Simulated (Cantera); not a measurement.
Cantera with NASA thermochemical tables; ideal gases at 1 bar, condensed phases pure. Values are per mole of reaction as written; species without (g) are pure solids or liquids, kept so even where they would boil at 1 bar.

### Question
Between 300 and 2173 K, where is each reaction favourable under standard conditions?
- Sr + 2 F(g) = SrF₂
- 2 NF₃(g) + 3 Sr = N₂(g) + 3 SrF₂

### Answer
- Sr + 2 F(g) = SrF₂: ΔG° is -1289 kJ at 300 K and -766 kJ at 2173 K; it stays negative (K > 1). ΔH° is -1314 kJ and ΔS° -252 J/K at 2173 K.
- 2 NF₃(g) + 3 Sr = N₂(g) + 3 SrF₂: ΔG° is -3314 kJ at 300 K and -2959 kJ at 2173 K; it stays negative (K > 1). ΔH° is -3196 kJ and ΔS° -109 J/K at 2173 K.
